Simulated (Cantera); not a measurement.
A closed system holds: 1 mol Si, 0.2 mol NH₃, 30 mol CO, equilibrated at 0.133 bar.

Method: chemical equilibrium by Gibbs-energy minimisation in Cantera with the NASA 1993 tables (ideal gas, pure condensed phases). Candidate condensed phases: C, C₆H₆, C₇H₈, C₈H₁₈, H₂O, Si, SiC, SiO₂, Si₂N₂O, Si₃N₄; 151 gas species. The tables hold silica as quartz up to 1696 K and as liquid above; real silica turns to tridymite and cristobalite and melts near 1996 K. Kinetics and transport are ignored.

x: gas mole fraction; n: condensed amount in mol.

```tsv
T (K)	x CO	x CO₂	x H₂	x N₂	n C(graphite)	n SiO₂(β-quartz)
850	0.435	0.543	0.0116	0.00545	12.1	1.00
900	0.659	0.323	0.0115	0.00467	8.97	1.00
950	0.830	0.154	0.0111	0.00407	5.81	1.00
1000	0.921	___	0.0107	0.00375	___	1.00
1050	0.959	___	0.0106	0.00361	___	1.00
1100	0.975	0.0112	0.0106	0.00356	2.32	1.00
1150	0.981	0.00506	0.0106	0.00354	2.14	1.00
1200	0.983	0.00244	0.0106	0.00353	2.07	1.00
1250	0.985	0.00124	0.0106	0.00353	2.04	1.00
```

What belongs in the gaps?


- 1000, x CO₂: 0.0641
- 1000, n C(graphite): 3.72
- 1050, x CO₂: 0.0262
- 1050, n C(graphite): 2.73
